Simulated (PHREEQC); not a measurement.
A solution holds 0.056 mol/kgw Na2S, 0.23 mol/kgw NaCl and 5.7e-05 mol/kgw MnCl2, at 25 °C. Closed to the air; pH follows from the charge balance.

The numbers come from PHREEQC with the ion-association model, wateq4f.dat.

| quantity | before | after |
|---|---|---|
| pH | 12.34 | 10.77 |
| ionic strength (mol/kgw) | 0.365 | 0.286 |
| Mn(OH)3- (mol/kgw) | 4.14e-5 | 3.96e-8 |
| MnOH+ (mol/kgw) | 1.47e-5 | 1.86e-5 |
| Mn+2 (mol/kgw) | 6.85e-7 | 3.00e-5 |
| MnCl+ (mol/kgw) | 1.67e-7 | 7.92e-6 |
| SI of Halite (NaCl) | -3.01 | -3.07 |

Question: Name the change that produced these shifts.
A) MnCl2 from 5.7e-05 to 0.000114 mol/kgw
B) Na2S from 0.056 to 0.028 mol/kgw
C) diluted 10-fold with water
D) Na2S replaced by NaAsO2 at the same molality
E) diluted 5-fold with water

Answer: D, Na2S replaced by NaAsO2 at the same molality

This is a speciation only: nothing precipitates in the calculation. Some of these states are supersaturated (in Pyrochroite, MnS(Green), for instance). With this much S-2 the pH rests on the database's HS-/S-2 constant; if that pK is higher, the solution is more alkaline. The database's pK near 12.9 for HS-/S-2 is now thought far too low, so its S-2 is overstated.
